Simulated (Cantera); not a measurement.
A closed system holds: 1 mol HI, 0.93 mol H2O, 9.9 mol O2, at 1248 K and 0.100 bar.

These are equilibrium values from Cantera (NASA tables, ideal gas, pure condensed phases), not measurements of a reactor. Candidate condensed phases: H2O, I2; 12 gas species. Rates play no part.

Base state: O2 0.802, H2O 0.119, I 0.0742, I2 0.00447, HI 3.61e-5, OH 1.52e-5 (mole fractions); condensed: gas only.

What changes in the equilibrium state with this change: HI replaced by SF6?


| species | before | after |
|---|---|---|
| O2 | 0.802 | 0.763 |
| HF | 0 | 0.144 |
| SO2F2 | 0 | 0.0399 |
| H2O | 0.119 | <1e-9 |
| I | 0.0742 | 0 |
| SF6 | 0 | 0.0375 |
| F | 0 | 0.0156 |
| I2 | 0.00447 | 0 |
| SF4 | 0 | 6.04e-5 |
The tables' values for SOF2 are old estimates; treat these amounts as uncertain. Further candidate phases: H2SO4, S.
